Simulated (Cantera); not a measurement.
Predominance diagram of Mg at 527 °C against the partial pressures of O₂ and Br₂ (log10, bar). Cantera with NASA thermochemical tables; ideal gases at 1 bar, condensed phases pure. Candidates: Mg(s), MgBr₂(s), MgO(s). Only these pure phases compete in this equilibrium. Not in the tables: oxide halides.

```
log p(Br₂) \ log p(O₂)
        columns: -42, -39.8, -37.6, -35.4, -33.2, -30.9, -28.7, -26.5, -24.3, -22.1, -19.9, -17.7, -15.5, -13.3, -11.1, -8.8, -6.6, -4.4, -2.2, 0
      0  A A A A A A A A A A A A A A A B B B B B
   -3.5  A A A A A A A A A A A B B B B B B B B B
     -7  A A A A A A A A B B B B B B B B B B B B
  -10.5  A A A A A B B B B B B B B B B B B B B B
    -14  A A B B B B B B B B B B B B B B B B B B
  -17.5  B B B B B B B B B B B B B B B B B B B B
    -21  B B B B B B B B B B B B B B B B B B B B
  -24.5  B B B B B B B B B B B B B B B B B B B B
    -28  B B B B B B B B B B B B B B B B B B B B
```

A: MgBr₂(s); B: MgO(s).
